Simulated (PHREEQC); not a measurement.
**Brine (model solution)**

Consider water at 25 °C with 0.42 mol/kgw Na2CO3, 0.16 mol/kgw KCl and 4.7e-05 mol/kgw H4SiO4. Closed to the air; pH follows from the charge balance.

The numbers come from PHREEQC with the Pitzer model, pitzer.dat.

**Question.** Give the saturation index SI = log(IAP/K) of Kalicinite (KHCO3), Trona (Na3H(CO3)2:2H2O), SiO2(a) (SiO2), Sylvite (KCl), Nahcolite (NaHCO3), Halite (NaCl), before anything precipitates. Which could form?

**Answer.** Kalicinite -4.01; Trona -3.96; SiO2(a) -3.79; Sylvite -2.96; Nahcolite -2.52; Halite -2.95. All of them are undersaturated. (pH 11.54.)

In brines, pH and single-ion activities rest on the MacInnes convention.
